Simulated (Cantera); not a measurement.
Predominance diagram of Mg at 1352 °C against the partial pressures of O₂ and F₂ (log10, bar). Standard-state values (1 bar) from the NASA 1993 polynomials, evaluated with Cantera. Candidates: Mg(l), MgF₂(l), MgO(s). Only these pure phases compete in this equilibrium. Not in the tables: oxide halides.

```
log p(F₂) \ log p(O₂)
        columns: -25, -23.8, -22.6, -21.4, -20.2, -19, -17.9, -16.7, -15.5, -14.3, -13.1, -11.9, -10.7, -9.5, -8.3, -7.1, -6, -4.8, -3.6, -2.4, -1.2, 0
      0  A A A A A A A A A A A A A A A A A A A A A A
   -1.8  A A A A A A A A A A A A A A A A A A A A A A
   -3.5  A A A A A A A A A A A A A A A A A A A A A A
   -5.2  A A A A A A A A A A A A A A A A A A A A A A
     -7  A A A A A A A A A A A A A A A A A A A A A A
   -8.8  A A A A A A A A A A A A A A A A A A A A A A
  -10.5  A A A A A A A A A A A A A A A A A A A A A A
  -12.2  A A A A A A A A A A A A A A A A A A A A A A
    -14  A A A A A A A A A A A A A A A A A A A A A B
  -15.8  A A A A A A A A A A A A A A A A A A B B B B
  -17.5  A A A A A A A A A A A A A A A B B B B B B B
  -19.2  A A A A A A A A A A A A B B B B B B B B B B
    -21  A A A A A A A A A B B B B B B B B B B B B B
```

A: MgF₂(l); B: MgO(s).
